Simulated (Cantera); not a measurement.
A closed system holds: 1 mol CH3F, 0.06 mol H2, held at 2075 °C and 133 Pa.

Method: chemical equilibrium by Gibbs-energy minimisation in Cantera with the NASA 1993 tables (ideal gas, pure condensed phases). Rates play no part.

| species | before | after |
|---|---|---|
| F | 0.000338 | 0.471 |
| HF | 0.436 | 0.413 |
| CF2 | 5.34e-8 | 0.104 |
| H2 | 0.359 | 1.66e-7 |
| H | 0.203 | 0.000138 |
| C2H2 (acetylene) | 0.00196 | <1e-9 |
| CF4 | <1e-9 | 0.000879 |
| CF3 | <1e-9 | 0.000572 |
| C2H | 5.64e-5 | 3.84e-8 |
| CF | 6.69e-6 | 0.00934 |
| C | 1.35e-5 | 1.35e-5 |
| C(graphite), mol | 0.990 | 0.688 |
Gas species are given as mole fractions.

Problem. Which change was made?
(A) pressure from 133 Pa to 5.00 Pa
(B) CH3F replaced by CHF3
(C) temperature from 2075 °C to 900 °C
(D) temperature from 2075 °C to 675 °C

Solution. B, CH3F replaced by CHF3
